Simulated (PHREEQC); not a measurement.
Part of a PHREEQC output (ion-association model, phreeqc.dat) (species under 1e-09 mol/kgw left out):

```
Initial solution 1.

-----------------------------Solution composition------------------------------

	Elements           Molality       Moles

	C(4)              1.500e-02   1.500e-02
	K                 6.400e-01   6.400e-01
	N(5)              6.100e-01   6.100e-01

----------------------------Description of solution----------------------------

                                       pH  =  10.875      Charge balance
                                       pe  =   4.000
    Specific Conductance (µS/cm,  25°C)  = 62988
                        Density (g/cm³)  =   1.03519
                               Volume (L)  =   1.02761
                        Activity of water  =   0.978
                 Ionic strength (mol/kgw)  =   6.538e-01
                       Mass of water (kg)  =   1.000e+00
                 Total alkalinity (eq/kg)  =   3.000e-02
                       Total CO2 (mol/kg)  =   1.500e-02
                       Temperature (°C)  =  25.00
                  Electrical balance (eq)  =  -1.828e-15
 Percent error, 100*(Cat-|An|)/(Cat+|An|)  =  -0.00
                               Iterations  =   9
                                  Total H  = 1.110149e+02
                                  Total O  = 5.738243e+01

----------------------------Distribution of species----------------------------

                                               Log       Log       Log    mole V
   Species          Molality    Activity  Molality  Activity     Gamma  cm³/mol

   OH-             1.216e-03   7.431e-04    -2.915    -3.129    -0.214     -2.66
   H2O             5.551e+01   9.785e-01     1.744    -0.009     0.000     18.07
C(4)          1.500e-02
   CO3-2           1.378e-02   2.896e-03    -1.861    -2.538    -0.678     -2.03
   HCO3-           1.216e-03   8.229e-04    -2.915    -3.085    -0.169     26.92
   CO2             2.168e-08   2.520e-08    -7.664    -7.599     0.065     34.43
K             6.400e-01
   K+              6.400e-01   4.002e-01    -0.194    -0.398    -0.204      9.65
N(5)          6.100e-01
   NO3-            6.100e-01   3.596e-01    -0.215    -0.444    -0.230     30.28

------------------------------Saturation indices-------------------------------

  Phase               SI** log IAP   log K(298 K,   1 atm)

  CO2(g)           -6.13     -7.60   -1.47  CO2
  H2(g)           -29.80    -32.90   -3.10  H2
  H2O(g)           -1.51     -0.01    1.50  H2O
  O2(g)           -23.71    -26.60   -2.89  O2

**For a gas, SI = log10(fugacity). Fugacity = pressure * phi / 1 atm.
  For ideal gases, phi = 1.
```

### Question
What share of the C does its main species hold, and what mean charge does dissolved C carry?

### Answer
CO3-2 holds 92 % of the C; over all its species the charge per C is -1.92.

This is a speciation only: nothing precipitates in the calculation. Rows of some solids may be left out of the saturation table. The pe isn't typed and stays at its default of 4, so the indices of metals, sulfur and redox gases mean little.
